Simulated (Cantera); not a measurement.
Cantera with NASA thermochemical tables; ideal gases at 1 bar, condensed phases pure. Values are per mole of reaction as written; species without (g) are pure solids or liquids, kept so even where they would boil at 1 bar.

8 N(g) + 3 Si₂N₂O = 2 Si₃N₄ + 3 N₂O(g)

```json
[
 {"T (K)": "300", "ΔH° (kJ)": "-2183.8", "ΔS° (J/K)": "-479.0", "ΔG° (kJ)": "-2040.1", "log10 K": "355.21"},
 {"T (K)": "473", "ΔH° (kJ)": "-2196.8", "ΔS° (J/K)": "-512.5", "ΔG° (kJ)": "-1954.4", "log10 K": "215.82"},
 {"T (K)": "523", "ΔH° (kJ)": "-2201.2", "ΔS° (J/K)": "-521.4", "ΔG° (kJ)": "-1928.5", "log10 K": "192.61"},
 {"T (K)": "573", "ΔH° (kJ)": "-2205.7", "ΔS° (J/K)": "-529.6", "ΔG° (kJ)": "-1902.3", "log10 K": "173.41"},
 {"T (K)": "623", "ΔH° (kJ)": "-2210.1", "ΔS° (J/K)": "-536.9", "ΔG° (kJ)": "-1875.6", "log10 K": "157.25"},
 {"T (K)": "673", "ΔH° (kJ)": "…", "ΔS° (J/K)": "…", "ΔG° (kJ)": "…", "log10 K": "…"},
 {"T (K)": "723", "ΔH° (kJ)": "-2217.9", "ΔS° (J/K)": "-548.6", "ΔG° (kJ)": "-1821.3", "log10 K": "131.58"},
 {"T (K)": "773", "ΔH° (kJ)": "-2221.3", "ΔS° (J/K)": "-553.2", "ΔG° (kJ)": "-1793.7", "log10 K": "121.21"},
 {"T (K)": "823", "ΔH° (kJ)": "-2224.3", "ΔS° (J/K)": "-556.9", "ΔG° (kJ)": "-1766.0", "log10 K": "112.08"},
 {"T (K)": "873", "ΔH° (kJ)": "…", "ΔS° (J/K)": "…", "ΔG° (kJ)": "…", "log10 K": "…"},
 {"T (K)": "923", "ΔH° (kJ)": "-2229.2", "ΔS° (J/K)": "-562.6", "ΔG° (kJ)": "-1710.0", "log10 K": "96.77"},
 {"T (K)": "973", "ΔH° (kJ)": "-2231.3", "ΔS° (J/K)": "-564.8", "ΔG° (kJ)": "-1681.8", "log10 K": "90.28"}
]
```

Task: Some entries are withheld; supply them.

Result: 
- 673, ΔH° (kJ): -2214.2
- 673, ΔS° (J/K): -543.2
- 673, ΔG° (kJ): -1848.6
- 673, log10 K: 143.47
- 873, ΔH° (kJ): -2226.9
- 873, ΔS° (J/K): -560.0
- 873, ΔG° (kJ): -1738.1
- 873, log10 K: 103.99
